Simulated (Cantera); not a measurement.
A Cantera script and what it prints.

```python
import numpy as np
import cantera as ct

gas_names = """
    C CCL CCL2 CCL3 CCL4 CH CHCL CHCL3 CH2 CH2CL2 CH3 CH3CL CH4 C2 C2CL2 C2CL4 C2CL6 C2H C2HCL
    C2H2,acetylene C2H2,vinylidene C2H3,vinyl C2H4 C2H5 C2H6 C3 C3H3,propargyl C3H4,allene C3H4,propyne
    C3H4,cyclo- C3H5,allyl C3H6,propylene C3H6,cyclo- C3H7,n-propyl C3H7,i-propyl C3H8 C4 C4H2
    C4H4,1,3-cyclo- C4H6,butadiene C4H6,2-butyne C4H6,cyclo- C4H8,1-butene C4H8,cis2-buten
    C4H8,tr2-butene C4H8,isobutene C4H8,cyclo- C4H9,n-butyl C4H9,i-butyl C4H9,s-butyl C4H9,t-butyl
    C4H10,isobutane C4H10,n-butane C5 C5H6,1,3cyclo- C5H8,cyclo- C5H10,1-pentene C5H10,cyclo-
    C5H11,pentyl C5H11,t-pentyl C5H12,n-pentane C5H12,i-pentane CH3C(CH3)2CH3 C6H2 C6H5,phenyl C6H6
    C6H10,cyclo- C6H12,1-hexene C6H12,cyclo- C6H13,n-hexyl C7H7,benzyl C7H8 C7H14,1-heptene
    C7H15,n-heptyl C7H16,n-heptane C8H8,styrene C8H10,ethylbenz C8H16,1-octene C8H17,n-octyl
    C8H18,isooctane C8H18,n-octane C9H19,n-nonyl C10H8,naphthale C10H21,n-decyl C12H9,o-bipheny
    C12H10,bipheny CL CL2 H HCL H2 Si SiC SiC2 SiC4H12 SiCL SiCL2 SiCL3 SiCL4 SiH SiHCL3 SiH2 SiH2CL2
    SiH3 SiH3CL SiH4 Si2 Si2C Si3
""".split()
cond_names = """
    C(gr) C6H6(L) C7H8(L) C8H18(L),n-octa Si(cr) Si(L) SiC(b)
""".split()


def load(file, names, dense=False):
    # The tables refer to 1 bar. Condensed volumes are neglected.
    table = {s.name: s for s in ct.Species.list_from_file(file)}
    out = []
    for n in names:
        d = dict(table[n].input_data)
        d["thermo"] = dict(d["thermo"], **{"reference-pressure": 1e5})
        if dense:
            d["equation-of-state"] = {"model": "constant-volume", "density": "1e6 g/cm^3"}
        out.append(ct.Species.from_dict(d))
    return out


gas = ct.Solution(thermo="ideal-gas", species=load("nasa_gas.yaml", gas_names))
cond = {s.name: ct.Solution(thermo="fixed-stoichiometry", species=[s], name=s.name)
        for s in load("nasa_condensed.yaml", cond_names, dense=True)}
atoms = {
    'CH3SiCl3': {'C': 1, 'H': 3, 'Si': 1, 'CL': 3},
    'HCl': {'H': 1, 'CL': 1},
    'H2': {'H': 2},
}
top_T = {'C(gr)': 4500, 'SiC(b)': 3050}  # K; cautious upper limits of use, not melting points


def equilibrate(T, P, feed):
    n = {}
    for name, mol in feed.items():
        for a, k in atoms[name].items():
            n[a] = n.get(a, 0.0) + k * mol
    gas.TPX = T, P, n
    mass = sum(n.values()) * gas.mean_molecular_weight
    gas.equilibrate("TP")
    valid = [c for c in cond.values() if c.min_temp <= T <= top_T.get(c.name, c.max_temp)]
    mix = ct.Mixture([(gas, mass / gas.mean_molecular_weight)] + [(c, 0.0) for c in valid])
    mix.T, mix.P = T, P
    mix.equilibrate("TP", solver="vcs", rtol=1e-11, max_steps=5000)
    return mix


results = []
feed = {'CH3SiCl3': 1, 'HCl': 0.9, 'H2': 40}  # mol
T = 1500  # K
P = 1333.22  # Pa
mix = equilibrate(T, P, feed)
results.append((T, P, feed, dict(zip(mix.species_names, mix.species_moles))))
print(gas.report(threshold=1e-05))
for i in range(1, mix.n_phases):
    print(f"{mix.phase(i).name:16s} {mix.phase_moles(i):12.5e} mol")
```

Result:

```
       temperature   1500 K
          pressure   1333.2 Pa
           density   0.00054325 kg/m^3
  mean mol. weight   5.0819 kg/kmol
   phase of matter   gas

                          1 kg             1 kmol
                     ---------------   ---------------
          enthalpy        5.5647e+06        2.8279e+07  J
   internal energy        3.1106e+06        1.5808e+07  J
           entropy             43767        2.2242e+05  J/K
    Gibbs function       -6.0085e+07       -3.0535e+08  J
 heat capacity c_p            6397.6             32512  J/K
 heat capacity c_v            4761.5             24198  J/K

                      mass frac. Y      mole frac. X     chem. pot. / RT
                     ---------------   ---------------   ---------------
               CH4        8.9803e-05        2.8447e-05           -48.216
                CL        7.9389e-05        1.1381e-05           -28.041
                 H        2.8865e-05        0.00014553           -11.507
               HCL            0.6342          0.088402           -39.548
                H2           0.36147            0.9112           -23.013
             SiCL2         0.0039096        0.00020072            -65.59
     [ +103 minor]        0.00021435        1.4777e-05

C(gr)             7.11667e-03 mol
Si(cr)            0.00000e+00 mol
SiC(b)            9.90906e-01 mol
```

These are equilibrium values from Cantera (NASA tables, ideal gas, pure condensed phases), not measurements of a reactor. The feed counts by its element totals alone.
